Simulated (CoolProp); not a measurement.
A simple Rankine cycle with isopentane: condensing at 330.15 K, boiler at 1.15 MPa, turbine inlet 401.1 K, turbine efficiency 0.85, pump efficiency 0.6, no recuperator. Each further row changes one setting.

Model: reference Helmholtz-energy equation of state, Lemmon 2006, in CoolProp. It is a short technical equation, of lower accuracy than the large ones.

```json
[
 {"case": "as stated", "thermal efficiency (%)": "10.8", "net work (kJ/kg)": "46.7", "heat in (kJ/kg)": "431", "turbine exit temperature (K)": "363.4", "volume ratio over the turbine": "5.06"},
 {"case": "turbine inlet 421.1 K", "thermal efficiency (%)": "10.6", "net work (kJ/kg)": "50.9", "heat in (kJ/kg)": "480", "turbine exit temperature (K)": "385.3", "volume ratio over the turbine": "4.88"},
 {"case": "condensing temperature 322.15 K", "thermal efficiency (%)": "12.0", "net work (kJ/kg)": "54.2", "heat in (kJ/kg)": "450", "turbine exit temperature (K)": "358.7", "volume ratio over the turbine": "6.35"},
 {"case": "boiler pressure 0.805 MPa", "thermal efficiency (%)": "8.6", "net work (kJ/kg)": "38.3", "heat in (kJ/kg)": "445", "turbine exit temperature (K)": "374.5", "volume ratio over the turbine": "3.32"},
 {"case": "turbine efficiency 0.75", "thermal efficiency (%)": "9.5", "net work (kJ/kg)": "40.9", "heat in (kJ/kg)": "431", "turbine exit temperature (K)": "366.3", "volume ratio over the turbine": "5.10"}
]
```
